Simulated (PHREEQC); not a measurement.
PHREEQC input (ion-association model, phreeqc.dat):

```
SOLUTION 1
  temp 25
  units mol/kgw
  pH 7 charge
  S(6) 0.057
  N(5) 0.0045
  Fe(3) 0.0015
  C(4) 3.6e-06
END
```

Output (species under 1e-08 mol/kgw left out):

```
Initial solution 1.

-----------------------------Solution composition------------------------------

	Elements           Molality       Moles

	C(4)              3.600e-06   3.600e-06
	Fe(3)             1.500e-03   1.500e-03
	N(5)              4.500e-03   4.500e-03
	S(6)              5.700e-02   5.700e-02

----------------------------Description of solution----------------------------

                                       pH  =   1.220      Charge balance
                                       pe  =   4.000
    Specific Conductance (µS/cm,  25°C)  = 24927
                        Density (g/cm³)  =   1.00096
                               Volume (L)  =   1.00499
                        Activity of water  =   0.998
                 Ionic strength (mol/kgw)  =   8.922e-02
                       Mass of water (kg)  =   1.000e+00
                 Total alkalinity (eq/kg)  =  -1.170e-01
                       Total CO2 (mol/kg)  =   3.600e-06
                       Temperature (°C)  =  25.00
                  Electrical balance (eq)  =   6.939e-18
 Percent error, 100*(Cat-|An|)/(Cat+|An|)  =   0.00
                               Iterations  =  15
                                  Total H  = 1.111264e+02
                                  Total O  = 5.574773e+01

----------------------------Distribution of species----------------------------

                                               Log       Log       Log    mole V
   Species          Molality    Activity  Molality  Activity     Gamma  cm³/mol

   H+              7.253e-02   6.021e-02    -1.139    -1.220    -0.081      0.00
   H2O             5.551e+01   9.977e-01     1.744    -0.001     0.000     18.07
C(4)          3.600e-06
   CO2             3.600e-06   3.675e-06    -5.444    -5.435     0.009     34.43
Fe(3)         1.500e-03
   FeSO4+          9.831e-04   7.770e-04    -3.007    -3.110    -0.102     (0)
   FeHSO4+2        3.254e-04   1.253e-04    -3.488    -3.902    -0.415     (0)
   Fe(SO4)2-       1.195e-04   9.411e-05    -3.923    -4.026    -0.104     (0)
   Fe+3            6.844e-05   1.280e-05    -4.165    -4.893    -0.728     (0)
   FeOH+2          3.510e-06   1.369e-06    -5.455    -5.863    -0.409     (0)
N(5)          4.500e-03
   NO3-            4.500e-03   3.432e-03    -2.347    -2.464    -0.118     29.75
S(6)          5.700e-02
   HSO4-           4.114e-02   3.241e-02    -1.386    -1.489    -0.104     40.52
   SO4-2           1.431e-02   5.536e-03    -1.844    -2.257    -0.412     15.52
   FeSO4+          9.831e-04   7.770e-04    -3.007    -3.110    -0.102     (0)
   FeHSO4+2        3.254e-04   1.253e-04    -3.488    -3.902    -0.415     (0)
   Fe(SO4)2-       1.195e-04   9.411e-05    -3.923    -4.026    -0.104     (0)

------------------------------Saturation indices-------------------------------

  Phase               SI** log IAP   log K(298 K,   1 atm)

  CO2(g)           -3.97     -5.43   -1.47  CO2
  Fe(OH)3(a)       -6.13     -1.23    4.89  Fe(OH)3
  Goethite         -0.23     -1.23   -1.00  FeOOH
  H2(g)           -10.49    -13.59   -3.10  H2
  H2O(g)           -1.50     -0.00    1.50  H2O
  Hematite          1.54     -2.47   -4.01  Fe2O3
  O2(g)           -62.31    -65.20   -2.89  O2

**For a gas, SI = log10(fugacity). Fugacity = pressure * phi / 1 atm.
  For ideal gases, phi = 1.
```

Precipitation was switched off in this run. The solution is supersaturated, for example in Hematite (slow to form), so a real one may precipitate; this is no full list. Rows of some solids may be left out of the saturation table. The pe isn't typed and stays at its default of 4, so the indices of metals, sulfur and redox gases mean little.
